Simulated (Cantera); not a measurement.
**Reactions in the system Cl-O-Ti**

Source: NASA polynomial tables (part measured, part estimated), evaluated in Cantera. Values are per mole of reaction as written; species without (g) are pure solids or liquids, kept so even where they would boil at 1 bar. TiO: taken at fixed stoichiometry.

5 TiO + 4 TiCl3 → Ti3O5 + 6 TiCl2

```tsv
T (K)	ΔH° (kJ)	ΔS° (J/K)	ΔG° (kJ)	log10 K
448	48.1	-80.5	84.1	-9.81
473	61.3	-51.0	85.4	-9.44
498	61.3	-51.1	86.7	-9.10
523	61.2	-51.2	88.0	-8.79
548	61.1	-51.4	89.3	-8.51
```
